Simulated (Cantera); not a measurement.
Source: NASA polynomial tables (part measured, part estimated), evaluated in Cantera. Values are per mole of reaction as written; species without (g) are pure solids or liquids, kept so even where they would boil at 1 bar. TiO: taken at fixed stoichiometry.

Ti + TiO₂ → 2 TiO(g)

```csv
T (K),ΔH° (kJ),ΔS° (J/K),ΔG° (kJ),log10 K,condensed phases
300,1053.5,385.8,937.8,-163.28,"Ti(α), TiO₂(rutile)"
1650,___,___,___,___,"Ti(β), TiO₂(rutile)"
1675,1008.9,335.6,446.7,-13.93,"Ti(β), TiO₂(rutile)"
1700,1008.0,335.1,438.4,-13.47,"Ti(β), TiO₂(rutile)"
1725,1007.0,334.5,430.0,-13.02,"Ti(β), TiO₂(rutile)"
1750,1006.1,334.0,421.6,-12.58,"Ti(β), TiO₂(rutile)"
1775,1005.1,333.4,413.3,-12.16,"Ti(β), TiO₂(rutile)"
1800,1004.2,332.9,405.0,-11.75,"Ti(β), TiO₂(rutile)"
1825,___,___,___,___,"Ti(β), TiO₂(rutile)"
1850,1002.2,331.8,388.3,-10.96,"Ti(β), TiO₂(rutile)"
1875,1001.2,331.3,380.1,-10.59,"Ti(β), TiO₂(rutile)"
```

### Question
Fill in the missing entries.

### Answer

- 1650, ΔH° (kJ): 1009.8
- 1650, ΔS° (J/K): 336.2
- 1650, ΔG° (kJ): 455.1
- 1650, log10 K: -14.41
- 1825, ΔH° (kJ): 1003.2
- 1825, ΔS° (J/K): 332.3
- 1825, ΔG° (kJ): 396.6
- 1825, log10 K: -11.35
